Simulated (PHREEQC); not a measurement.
Predominance of Al at 25 °C: total Al 0.0005 mol/kgw, Cl 0.00062, in an inert sodium salt; pH is set by adding NaOH or an inert acid, and the ionic strength runs from 0.0044 to 0.026 mol/kgw over the map. No CO2 enters from the air. The second axis is log10 of total F in mol/kgw; Al is present as Al, under 0.21 atm of O2. The run lets Gibbsite precipitate or redissolve, and no other solid.  Each point names the form that holds most of the Al.

All values are PHREEQC results (ion-association model, wateq4f.dat), not measurements.

```
log total F | pH from 2 to 12 in steps of 0.62
  -2.6 | d e e e e e e e a a a a a a a c c
  -3.1 | d d d d d d a a a a a a a a a c c
  -3.6 | b b b b a a a a a a a a a a a c c
  -4.1 | b b b b a a a a a a a a a a a c c
  -4.6 | b b b b a a a a a a a a a a a c c
  -5.1 | b b b b a a a a a a a a a a a c c
  -5.6 | b b b b a a a a a a a a a a a c c
  -6.1 | b b b b a a a a a a a a a a a c c
  -6.6 | b b b b a a a a a a a a a a a c c
  -7.1 | b b b b a a a a a a a a a a a c c
  -7.6 | b b b b a a a a a a a a a a a c c
  -8.1 | b b b b a a a a a a a a a a a c c
  -8.6 | b b b b a a a a a a a a a a a c c
```

Key: a = Gibbsite (solid), b = Al+3, c = Al(OH)4-, d = AlF2+, e = AlF3 (aq).

Phases and species missing from the database can't appear, and slow reactions may keep a real system off this map. Fluoro complexes past AlF4- and FeF3 are missing from the database.
